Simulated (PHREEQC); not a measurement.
## Buffer: speciation

A solution holds 0.0027 mol/kgw HF, 0.00026 mol/kgw NaF and 0.00035 mol/kgw NaCl, at 25 °C. It is in equilibrium with CO2 at log p = -2 (atm). Otherwise closed; pH follows from the charge balance.

The numbers come from PHREEQC with the ion-association model, wateq4f.dat.

Each row changes one thing in this solution. No solid was allowed to form.

| case | pH | ionic strength (mol/kgw) | HF (mol/kgw) | F- (mol/kgw) | HF2- (mol/kgw) | NaF (mol/kgw) | SI of Halite (NaCl) | SI of Nahcolite (NaHCO3) |
|---|---|---|---|---|---|---|---|---|
| as made | 3.02 | 0.00160 | 0.00169 | 0.00124 | 8.04e-6 | 3.98e-7 | -8.29 | -9.48 |
| 0.00032 mol/kgw CsF added | 3.07 | 0.00182 | 0.00178 | 0.00146 | 9.99e-6 | 4.66e-7 | -8.29 | -9.44 |
| NaF from 0.00026 to 0.0013 mol/kgw | 3.17 | 0.00237 | 0.00195 | 0.00200 | 1.50e-5 | 1.70e-6 | -7.87 | -8.91 |
| 0.0013 mol/kgw Na2S added | 4.65 | 0.00323 | 8.97e-5 | 0.00286 | 9.86e-7 | 4.66e-6 | -7.59 | -7.14 |
| diluted 10-fold with water | 3.70 | 0.000264 | 6.72e-5 | 0.000229 | 5.90e-8 | 7.73e-9 | -10.27 | -9.80 |
| 0.00013 mol/kgw H3PO4 added | 2.99 | 0.00167 | 0.00173 | 0.00120 | 7.95e-6 | 3.83e-7 | -8.29 | -9.51 |
| NaF left out | 2.98 | 0.00143 | 0.00160 | 0.00107 | 6.59e-6 | 1.98e-7 | -8.53 | -9.76 |
| diluted 100-fold with water | 4.52 | 3.68e-5 | 1.29e-6 | 2.83e-5 | 1.40e-10 | 9.80e-11 | -12.26 | -9.97 |

Complexes and solids missing from the database can't appear. The polysulfide entries of wateq4f.dat were taken out for this run.
